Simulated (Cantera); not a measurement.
Input (Python, Cantera) and output of one run.

```python
import numpy as np
import cantera as ct

gas_names = """
    Fe FeO N NO NO2 NO3 N2 N2O O O2 O3 S SN SO SO2 SO3 S2 S2O S8
""".split()
cond_names = """
    Fe(a) Fe(c) Fe(d) Fe(L) FeO(s) FeO(L) FeS(a) FeS(b) FeS(c) FeS(L) FeSO4(s) FeS2(s) Fe2O3(s)
    Fe2S3O12(s) Fe3O4(s) S(cr1) S(cr2) S(L)
""".split()


def load(file, names, dense=False):
    # The tables refer to 1 bar. Condensed volumes are neglected.
    table = {s.name: s for s in ct.Species.list_from_file(file)}
    out = []
    for n in names:
        d = dict(table[n].input_data)
        d["thermo"] = dict(d["thermo"], **{"reference-pressure": 1e5})
        if dense:
            d["equation-of-state"] = {"model": "constant-volume", "density": "1e6 g/cm^3"}
        out.append(ct.Species.from_dict(d))
    return out


gas = ct.Solution(thermo="ideal-gas", species=load("nasa_gas.yaml", gas_names))
cond = {s.name: ct.Solution(thermo="fixed-stoichiometry", species=[s], name=s.name)
        for s in load("nasa_condensed.yaml", cond_names, dense=True)}
atoms = {
    'Fe2O3': {'Fe': 2, 'O': 3},
    'SO3': {'S': 1, 'O': 3},
    'N2': {'N': 2},
}
top_T = {'FeSO4(s)': 950, 'FeS2(s)': 1010, 'Fe2O3(s)': 1830, 'Fe2S3O12(s)': 1100, 'Fe3O4(s)': 1870}  # K; cautious upper limits of use, not melting points


def equilibrate(T, P, feed):
    n = {}
    for name, mol in feed.items():
        for a, k in atoms[name].items():
            n[a] = n.get(a, 0.0) + k * mol
    gas.TPX = T, P, n
    mass = sum(n.values()) * gas.mean_molecular_weight
    gas.equilibrate("TP")
    valid = [c for c in cond.values() if c.min_temp <= T <= top_T.get(c.name, c.max_temp)]
    mix = ct.Mixture([(gas, mass / gas.mean_molecular_weight)] + [(c, 0.0) for c in valid])
    mix.T, mix.P = T, P
    mix.equilibrate("TP", solver="gibbs", rtol=1e-10, max_steps=50000)
    return mix


results = []
P = 150000  # Pa
for T in [723, 823, 923, 1023, 1123, 1223, 1323, 1423, 1523, 1623, 1723, 1823]:
    for m in [1.3, 1.6, 1.9, 2.4, 3, 3.7, 4.6, 5.7]:
        feed = {'Fe2O3': 1, 'SO3': 0.15, 'N2': m}  # mol
        mix = equilibrate(T, P, feed)
        results.append((T, P, feed, dict(zip(mix.species_names, mix.species_moles))))

for T, P, feed, n in results:
    print(f"{T:7g} {feed['N2']:10.4g}  " + (" + ".join(c for c in cond_names if n.get(c, 0) > 1e-12) or "gas only"))
```

It prints:

```
    723        1.3  Fe2O3(s) + Fe2S3O12(s)
    723        1.6  Fe2O3(s) + Fe2S3O12(s)
    723        1.9  Fe2O3(s) + Fe2S3O12(s)
    723        2.4  Fe2O3(s) + Fe2S3O12(s)
    723          3  Fe2O3(s) + Fe2S3O12(s)
    723        3.7  Fe2O3(s) + Fe2S3O12(s)
    723        4.6  Fe2O3(s) + Fe2S3O12(s)
    723        5.7  Fe2O3(s) + Fe2S3O12(s)
    823        1.3  Fe2O3(s) + Fe2S3O12(s)
    823        1.6  Fe2O3(s) + Fe2S3O12(s)
    823        1.9  Fe2O3(s) + Fe2S3O12(s)
    823        2.4  Fe2O3(s) + Fe2S3O12(s)
    823          3  Fe2O3(s) + Fe2S3O12(s)
    823        3.7  Fe2O3(s) + Fe2S3O12(s)
    823        4.6  Fe2O3(s) + Fe2S3O12(s)
    823        5.7  Fe2O3(s) + Fe2S3O12(s)
    923        1.3  Fe2O3(s) + Fe2S3O12(s)
    923        1.6  Fe2O3(s) + Fe2S3O12(s)
    923        1.9  Fe2O3(s)
    923        2.4  Fe2O3(s)
    923          3  Fe2O3(s)
    923        3.7  Fe2O3(s)
    923        4.6  Fe2O3(s)
    923        5.7  Fe2O3(s)
   1023        1.3  Fe2O3(s)
   1023        1.6  Fe2O3(s)
   1023        1.9  Fe2O3(s)
   1023        2.4  Fe2O3(s)
   1023          3  Fe2O3(s)
   1023        3.7  Fe2O3(s)
   1023        4.6  Fe2O3(s)
   1023        5.7  Fe2O3(s)
   1123        1.3  Fe2O3(s)
   1123        1.6  Fe2O3(s)
   1123        1.9  Fe2O3(s)
   1123        2.4  Fe2O3(s)
   1123          3  Fe2O3(s)
   1123        3.7  Fe2O3(s)
   1123        4.6  Fe2O3(s)
   1123        5.7  Fe2O3(s)
   1223        1.3  Fe2O3(s)
   1223        1.6  Fe2O3(s)
   1223        1.9  Fe2O3(s)
   1223        2.4  Fe2O3(s)
   1223          3  Fe2O3(s)
   1223        3.7  Fe2O3(s)
   1223        4.6  Fe2O3(s)
   1223        5.7  Fe2O3(s)
   1323        1.3  Fe2O3(s)
   1323        1.6  Fe2O3(s)
   1323        1.9  Fe2O3(s)
   1323        2.4  Fe2O3(s)
   1323          3  Fe2O3(s)
   1323        3.7  Fe2O3(s)
   1323        4.6  Fe2O3(s)
   1323        5.7  Fe2O3(s)
   1423        1.3  Fe2O3(s)
   1423        1.6  Fe2O3(s)
   1423        1.9  Fe2O3(s)
   1423        2.4  Fe2O3(s)
   1423          3  Fe2O3(s)
   1423        3.7  Fe2O3(s)
   1423        4.6  Fe2O3(s)
   1423        5.7  Fe2O3(s)
   1523        1.3  Fe2O3(s)
   1523        1.6  Fe2O3(s)
   1523        1.9  Fe2O3(s)
   1523        2.4  Fe2O3(s)
   1523          3  Fe2O3(s)
   1523        3.7  Fe2O3(s)
   1523        4.6  Fe2O3(s)
   1523        5.7  Fe2O3(s)
   1623        1.3  Fe2O3(s) + Fe3O4(s)
   1623        1.6  Fe2O3(s) + Fe3O4(s)
   1623        1.9  Fe2O3(s) + Fe3O4(s)
   1623        2.4  Fe2O3(s) + Fe3O4(s)
   1623          3  Fe2O3(s) + Fe3O4(s)
   1623        3.7  Fe3O4(s)
   1623        4.6  Fe3O4(s)
   1623        5.7  Fe3O4(s)
   1723        1.3  Fe3O4(s)
   1723        1.6  Fe3O4(s)
   1723        1.9  Fe3O4(s)
   1723        2.4  Fe3O4(s)
   1723          3  Fe3O4(s)
   1723        3.7  Fe3O4(s)
   1723        4.6  Fe3O4(s)
   1723        5.7  Fe3O4(s)
   1823        1.3  Fe3O4(s)
   1823        1.6  Fe3O4(s)
   1823        1.9  Fe3O4(s)
   1823        2.4  Fe3O4(s)
   1823          3  Fe3O4(s)
   1823        3.7  Fe3O4(s)
   1823        4.6  Fe3O4(s)
   1823        5.7  Fe3O4(s)
```

Cantera equilibrium calculation (NASA polynomials, part measured and part estimated; ideal gas, pure solids and liquids). Mutual solubility and eutectic melting of coexisting phases are not modelled.
